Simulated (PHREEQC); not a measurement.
Part of a PHREEQC output (ion-association model, phreeqc.dat) (species under 1e-09 mol/kgw left out):

```
Initial solution 1.

-----------------------------Solution composition------------------------------

	Elements           Molality       Moles

	C(4)              4.600e-06   4.600e-06
	K                 6.400e-03   6.400e-03
	N(5)              1.400e-03   1.400e-03

----------------------------Description of solution----------------------------

                                       pH  =  11.656      Charge balance
                                       pe  =   4.000
    Specific Conductance (µS/cm,  25°C)  = 1471
                        Density (g/cm³)  =   0.99739
                               Volume (L)  =   1.00304
                        Activity of water  =   1.000
                 Ionic strength (mol/kgw)  =   6.404e-03
                       Mass of water (kg)  =   1.000e+00
                 Total alkalinity (eq/kg)  =   5.000e-03
                       Total CO2 (mol/kg)  =   4.600e-06
                       Temperature (°C)  =  25.00
                  Electrical balance (eq)  =  -1.167e-13
 Percent error, 100*(Cat-|An|)/(Cat+|An|)  =  -0.00
                               Iterations  =  11
                                  Total H  = 1.110174e+02
                                  Total O  = 5.551542e+01

----------------------------Distribution of species----------------------------

                                               Log       Log       Log    mole V
   Species          Molality    Activity  Molality  Activity     Gamma  cm³/mol

   OH-             4.991e-03   4.579e-03    -2.302    -2.339    -0.037     -4.06
   H2O             5.551e+01   9.998e-01     1.744    -0.000     0.000     18.07
C(4)          4.600e-06
   CO3-2           4.437e-06   3.192e-06    -5.353    -5.496    -0.143     -5.09
   HCO3-           1.633e-07   1.504e-07    -6.787    -6.823    -0.036     24.74
K             6.400e-03
   K+              6.400e-03   5.874e-03    -2.194    -2.231    -0.037      9.05
N(5)          1.400e-03
   NO3-            1.400e-03   1.283e-03    -2.854    -2.892    -0.038     29.54

------------------------------Saturation indices-------------------------------

  Phase               SI** log IAP   log K(298 K,   1 atm)

  CO2(g)          -10.66    -12.13   -1.47  CO2
  H2(g)           -31.36    -34.46   -3.10  H2
  H2O(g)           -1.50     -0.00    1.50  H2O
  O2(g)           -20.57    -23.46   -2.89  O2

**For a gas, SI = log10(fugacity). Fugacity = pressure * phi / 1 atm.
  For ideal gases, phi = 1.
```

Problem. What share of the C does its main species hold, and what mean charge does dissolved C carry?

Solution. CO3-2 holds 96 % of the C; over all its species the charge per C is -1.96.

Precipitation was switched off in this run. Rows of some solids may be left out of the saturation table. The pe isn't typed and stays at its default of 4, so the indices of metals, sulfur and redox gases mean little.
